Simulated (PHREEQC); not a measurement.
PHREEQC input (ion-association model, phreeqc.dat):

```
SOLUTION 1
  temp 25
  units mmol/kgw
  pH 7 charge
  B 3.6
  Cl 0.3
  Na 0.3
END
```

Output (species under 1e-10 mol/kgw left out):

```
Initial solution 1.

-----------------------------Solution composition------------------------------

	Elements           Molality       Moles

	B                 3.600e-03   3.600e-03
	Cl                3.000e-04   3.000e-04
	Na                3.000e-04   3.000e-04

----------------------------Description of solution----------------------------

                                       pH  =   5.841      Charge balance
                                       pe  =   4.000
    Specific Conductance (µS/cm,  25°C)  = 37
                        Density (g/cm³)  =   0.99714
                               Volume (L)  =   1.00311
                        Activity of water  =   1.000
                 Ionic strength (mol/kgw)  =   3.015e-04
                       Mass of water (kg)  =   1.000e+00
                 Total alkalinity (eq/kg)  =  -9.753e-14
                       Temperature (°C)  =  25.00
                  Electrical balance (eq)  =   9.753e-14
 Percent error, 100*(Cat-|An|)/(Cat+|An|)  =   0.00
                               Iterations  =   5
                                  Total H  = 1.110232e+02
                                  Total O  = 5.551702e+01

----------------------------Distribution of species----------------------------

                                               Log       Log       Log    mole V
   Species          Molality    Activity  Molality  Activity     Gamma  cm³/mol

   H+              1.471e-06   1.443e-06    -5.832    -5.841    -0.008      0.00
   OH-             7.156e-09   7.014e-09    -8.145    -8.154    -0.009     -4.12
   H2O             5.551e+01   9.999e-01     1.744    -0.000     0.000     18.07
B             3.600e-03
   H3BO3           3.599e-03   3.599e-03    -2.444    -2.444     0.000     39.23
   H2BO3-          1.464e-06   1.435e-06    -5.834    -5.843    -0.009     (0)
Cl            3.000e-04
   Cl-             3.000e-04   2.941e-04    -3.523    -3.532    -0.009     18.06
Na            3.000e-04
   Na+             3.000e-04   2.941e-04    -3.523    -3.532    -0.009     -1.50

------------------------------Saturation indices-------------------------------

  Phase               SI** log IAP   log K(298 K,   1 atm)

  H2(g)           -19.73    -22.83   -3.10  H2
  H2O(g)           -1.50     -0.00    1.50  H2O
  Halite           -8.63     -7.06    1.57  NaCl
  O2(g)           -43.82    -46.72   -2.89  O2

**For a gas, SI = log10(fugacity). Fugacity = pressure * phi / 1 atm.
  For ideal gases, phi = 1.
```

This is a speciation only: nothing precipitates in the calculation. Species that the database lacks are ignored. Rows of some solids may be left out of the saturation table. The pe isn't typed and stays at its default of 4, so the indices of metals, sulfur and redox gases mean little.
